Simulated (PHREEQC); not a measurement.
PHREEQC input (Pitzer model, pitzer.dat):

```
SOLUTION 1
  temp 62
  units mol/kgw
  pH 7 charge
  S(6) 0.53
  Mg 0.53
END
```

Output (species under 1e-12 mol/kgw left out):

```
Initial solution 1.

-----------------------------Solution composition------------------------------

	Elements           Molality       Moles

	Mg                5.300e-01   5.300e-01
	S(6)              5.300e-01   5.300e-01

----------------------------Description of solution----------------------------

                                       pH  =   6.256      Charge balance
                                       pe  =   4.000
    Specific Conductance (µS/cm,  62°C)  = 69201
                        Density (g/cm³)  =   1.04399
                               Volume (L)  =   1.01897
                        Activity of water  =   0.991
                 Ionic strength (mol/kgw)  =   2.120e+00
                       Mass of water (kg)  =   1.000e+00
                 Total alkalinity (eq/kg)  =  -4.390e-16
                       Temperature (°C)  =  62.00
                  Electrical balance (eq)  =  -1.225e-09
 Percent error, 100*(Cat-|An|)/(Cat+|An|)  =  -0.00
                               Iterations  =  10
                         Gamma iterations  =   4
                      Osmotic coefficient  =   0.49321
                         Density of water  =   0.98215
                                  Total H  = 1.110124e+02
                                  Total O  = 5.762622e+01

----------------------------Distribution of species----------------------------

                                                    MacInnes  MacInnes
                                MacInnes       Log       Log       Log    mole V
   Species          Molality    Activity  Molality  Activity     Gamma  cm³/mol

   H+              1.144e-06   5.547e-07    -5.941    -6.256    -0.315      0.00
   OH-             7.064e-07   1.919e-07    -6.151    -6.717    -0.566      0.22
   H2O             5.551e+01   9.906e-01     1.744    -0.004     0.000     18.34
Mg            5.300e-01
   Mg+2            5.300e-01   4.854e-02    -0.276    -1.314    -1.038    -20.56
   MgOH+           5.734e-06   2.380e-06    -5.242    -5.623    -0.382     (0)
S(6)          5.300e-01
   SO4-2           5.300e-01   2.136e-02    -0.276    -1.670    -1.395     22.06
   HSO4-           5.295e-06   3.349e-06    -5.276    -5.475    -0.199     42.96

------------------------------Saturation indices-------------------------------

  Phase               SI** log IAP   log K(335 K,   1 atm)

  Brucite          -4.26    -14.75  -10.49  Mg(OH)2
  Epsomite         -1.37     -3.01   -1.64  MgSO4:7H2O
  H2O(g)           -0.67     -0.00    0.67  H2O
  Hexahydrite      -1.34     -3.01   -1.67  MgSO4:6H2O
  Kieserite        -1.94     -2.99   -1.05  MgSO4:H2O
  Leonhardite      -2.11     -3.00   -0.89  MgSO4:4H2O
  Pentahydrite     -1.72     -3.00   -1.28  MgSO4:5H2O

**For a gas, SI = log10(fugacity). Fugacity = pressure * phi / 1 atm.
  For ideal gases, phi = 1.
```

No solid was allowed to form. At this temperature some constants are extrapolated from 25 °C, and those without enthalpy data are left unchanged. Rows of some solids may be left out of the saturation table. The pe isn't typed and stays at its default of 4, so the indices of metals, sulfur and redox gases mean little. Solids whose constants lack an enthalpy keep their 25 °C log K in the table.
